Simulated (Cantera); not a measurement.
**Adiabatic ignition**

An adiabatic, constant-volume homogeneous reactor starts with 4.10 % C2H4, 20.1 % O2, 75.8 % N2, equivalence ratio 0.61, at 1775 K and 0.950 bar.

Model: GRI-Mech 3.0 (53 species, 325 reactions), integrated in Cantera. GRI-Mech 3.0 was tuned for natural gas; its chemistry of ethylene as a main component is partial and can be far from experiment.

```json
[
 {"t (s)": "2.00e-6", "T (K)": "1775", "P (bar)": "0.950", "x C2H4": "0.0409", "x O2": "0.201", "x CO2": "5.41e-10", "x H2O2": "7.26e-12", "x CH2O": "1.88e-7", "x H2": "3.79e-5", "x NO": "<1e-12"},
 {"t (s)": "7.76e-6", "T (K)": "1775", "P (bar)": "0.950", "x C2H4": "0.0405", "x O2": "0.201", "x CO2": "6.26e-7", "x H2O2": "2.82e-7", "x CH2O": "3.41e-5", "x H2": "0.000242", "x NO": "1.90e-11"},
 {"t (s)": "3.01e-5", "T (K)": "2600", "P (bar)": "1.47", "x C2H4": "<1e-12", "x O2": "0.0812", "x CO2": "0.0390", "x H2O2": "1.25e-7", "x CH2O": "8.40e-11", "x H2": "0.00728", "x NO": "0.000180"},
 {"t (s)": "0.000117", "T (K)": "2824", "P (bar)": "1.57", "x C2H4": "<1e-12", "x O2": "0.0798", "x CO2": "0.0471", "x H2O2": "2.29e-7", "x CH2O": "8.84e-11", "x H2": "0.00552", "x NO": "0.00233"},
 {"t (s)": "0.000453", "T (K)": "2870", "P (bar)": "1.59", "x C2H4": "<1e-12", "x O2": "0.0756", "x CO2": "0.0497", "x H2O2": "2.94e-7", "x CH2O": "9.37e-11", "x H2": "0.00501", "x NO": "0.0114"},
 {"t (s)": "0.00176", "T (K)": "2859", "P (bar)": "1.58", "x C2H4": "<1e-12", "x O2": "0.0713", "x CO2": "0.0501", "x H2O2": "2.84e-7", "x CH2O": "9.25e-11", "x H2": "0.00499", "x NO": "0.0214"},
 {"t (s)": "0.00682", "T (K)": "2858", "P (bar)": "1.58", "x C2H4": "<1e-12", "x O2": "0.0709", "x CO2": "0.0501", "x H2O2": "2.84e-7", "x CH2O": "9.24e-11", "x H2": "0.00499", "x NO": "0.0222"},
 {"t (s)": "0.0265", "T (K)": "2858", "P (bar)": "1.58", "x C2H4": "<1e-12", "x O2": "0.0709", "x CO2": "0.0501", "x H2O2": "2.84e-7", "x CH2O": "9.24e-11", "x H2": "0.00499", "x NO": "0.0222"},
 {"t (s)": "0.103", "T (K)": "2858", "P (bar)": "1.58", "x C2H4": "<1e-12", "x O2": "0.0709", "x CO2": "0.0501", "x H2O2": "2.84e-7", "x CH2O": "9.24e-11", "x H2": "0.00499", "x NO": "0.0222"},
 {"t (s)": "0.399", "T (K)": "2858", "P (bar)": "1.58", "x C2H4": "<1e-12", "x O2": "0.0709", "x CO2": "0.0501", "x H2O2": "2.84e-7", "x CH2O": "9.24e-11", "x H2": "0.00499", "x NO": "0.0222"},
 {"t (s)": "1.55", "T (K)": "2858", "P (bar)": "1.58", "x C2H4": "<1e-12", "x O2": "0.0709", "x CO2": "0.0501", "x H2O2": "2.84e-7", "x CH2O": "9.24e-11", "x H2": "0.00499", "x NO": "0.0222"},
 {"t (s)": "6.00", "T (K)": "2858", "P (bar)": "1.58", "x C2H4": "<1e-12", "x O2": "0.0709", "x CO2": "0.0501", "x H2O2": "2.84e-7", "x CH2O": "9.24e-11", "x H2": "0.00499", "x NO": "0.0222"}
]
```
x: mole fraction; the columns are a selection and need not sum to one.

The time of steepest temperature rise is 15.8 µs. The temperature at 6.00 s is 2858 K and the equilibrium temperature is 2858 K. The x(C2H4) at 6.00 s is <1e-12 (gas-phase equilibrium <1e-12) and the x(O2) at 6.00 s is 0.0709 (gas-phase equilibrium 0.0709). The x(CO2) at 6.00 s comes out as 0.0501 (gas-phase equilibrium 0.0501).
